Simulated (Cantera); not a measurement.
Adiabatic ignition

An adiabatic, constant-volume homogeneous reactor starts with CH₄ : O₂ : N₂ = 1 : 3.39 : 12.7 (molar parts), at 1800 K and 5.00 bar.

Cantera simulation using GRI-Mech 3.0 (53 species, 325 reactions); the numbers are that mechanism's predictions, not measurements.

```json
[
 {"t (s)": "2.00e-6", "T (K)": "1800", "P (bar)": "5.00", "x CH₄": "0.0584", "x O₂": "0.198", "x HO₂": "8.84e-6", "x H₂O₂": "1.21e-7", "x HCO": "9.00e-10", "x CH₂O": "7.03e-6"},
 {"t (s)": "4.31e-6", "T (K)": "1799", "P (bar)": "5.00", "x CH₄": "0.0583", "x O₂": "0.198", "x HO₂": "1.79e-5", "x H₂O₂": "2.69e-7", "x HCO": "7.35e-9", "x CH₂O": "4.05e-5"},
 {"t (s)": "9.28e-6", "T (K)": "1800", "P (bar)": "5.00", "x CH₄": "0.0575", "x O₂": "0.198", "x HO₂": "3.88e-5", "x H₂O₂": "6.67e-7", "x HCO": "1.02e-7", "x CH₂O": "0.000267"},
 {"t (s)": "2.00e-5", "T (K)": "1848", "P (bar)": "5.15", "x CH₄": "0.0485", "x O₂": "0.191", "x HO₂": "0.000246", "x H₂O₂": "7.02e-6", "x HCO": "6.34e-6", "x CH₂O": "0.00235"},
 {"t (s)": "4.31e-5", "T (K)": "2929", "P (bar)": "8.31", "x CH₄": "<1e-12", "x O₂": "0.0789", "x HO₂": "3.00e-5", "x H₂O₂": "1.23e-6", "x HCO": "2.77e-8", "x CH₂O": "2.01e-10"},
 {"t (s)": "9.28e-5", "T (K)": "2922", "P (bar)": "8.29", "x CH₄": "<1e-12", "x O₂": "0.0764", "x HO₂": "2.89e-5", "x H₂O₂": "1.21e-6", "x HCO": "2.67e-8", "x CH₂O": "1.96e-10"},
 {"t (s)": "0.000200", "T (K)": "2911", "P (bar)": "8.25", "x CH₄": "<1e-12", "x O₂": "0.0730", "x HO₂": "2.74e-5", "x H₂O₂": "1.16e-6", "x HCO": "2.55e-8", "x CH₂O": "1.91e-10"},
 {"t (s)": "0.000431", "T (K)": "2902", "P (bar)": "8.22", "x CH₄": "<1e-12", "x O₂": "0.0701", "x HO₂": "2.61e-5", "x H₂O₂": "1.13e-6", "x HCO": "2.46e-8", "x CH₂O": "1.87e-10"},
 {"t (s)": "0.000928", "T (K)": "2899", "P (bar)": "8.21", "x CH₄": "<1e-12", "x O₂": "0.0692", "x HO₂": "2.58e-5", "x H₂O₂": "1.11e-6", "x HCO": "2.43e-8", "x CH₂O": "1.85e-10"},
 {"t (s)": "0.00200", "T (K)": "2899", "P (bar)": "8.21", "x CH₄": "<1e-12", "x O₂": "0.0692", "x HO₂": "2.57e-5", "x H₂O₂": "1.11e-6", "x HCO": "2.43e-8", "x CH₂O": "1.85e-10"},
 {"t (s)": "0.00431", "T (K)": "2899", "P (bar)": "8.21", "x CH₄": "<1e-12", "x O₂": "0.0692", "x HO₂": "2.57e-5", "x H₂O₂": "1.11e-6", "x HCO": "2.43e-8", "x CH₂O": "1.85e-10"},
 {"t (s)": "0.00928", "T (K)": "2899", "P (bar)": "8.21", "x CH₄": "<1e-12", "x O₂": "0.0692", "x HO₂": "2.57e-5", "x H₂O₂": "1.11e-6", "x HCO": "2.43e-8", "x CH₂O": "1.85e-10"},
 {"t (s)": "0.0200", "T (K)": "2899", "P (bar)": "8.21", "x CH₄": "<1e-12", "x O₂": "0.0692", "x HO₂": "2.57e-5", "x H₂O₂": "1.11e-6", "x HCO": "2.43e-8", "x CH₂O": "1.85e-10"},
 {"t (s)": "0.0431", "T (K)": "2899", "P (bar)": "8.21", "x CH₄": "<1e-12", "x O₂": "0.0692", "x HO₂": "2.57e-5", "x H₂O₂": "1.11e-6", "x HCO": "2.43e-8", "x CH₂O": "1.85e-10"},
 {"t (s)": "0.0928", "T (K)": "2899", "P (bar)": "8.21", "x CH₄": "<1e-12", "x O₂": "0.0692", "x HO₂": "2.57e-5", "x H₂O₂": "1.11e-6", "x HCO": "2.43e-8", "x CH₂O": "1.85e-10"},
 {"t (s)": "0.200", "T (K)": "2899", "P (bar)": "8.21", "x CH₄": "<1e-12", "x O₂": "0.0692", "x HO₂": "2.57e-5", "x H₂O₂": "1.11e-6", "x HCO": "2.43e-8", "x CH₂O": "1.85e-10"}
]
```
x: mole fraction; the columns are a selection and need not sum to one.

The time of steepest temperature rise is 25.4 µs and the temperature at 0.200 s is 2899 K. The equilibrium temperature is 2899 K, the x(CH₄) at 0.200 s comes out as <1e-12 (gas-phase equilibrium <1e-12) and the x(O₂) at 0.200 s comes out as 0.0692 (gas-phase equilibrium 0.0692). The x(HO₂) at 0.200 s comes out as 2.57e-5 (gas-phase equilibrium 2.57e-5).
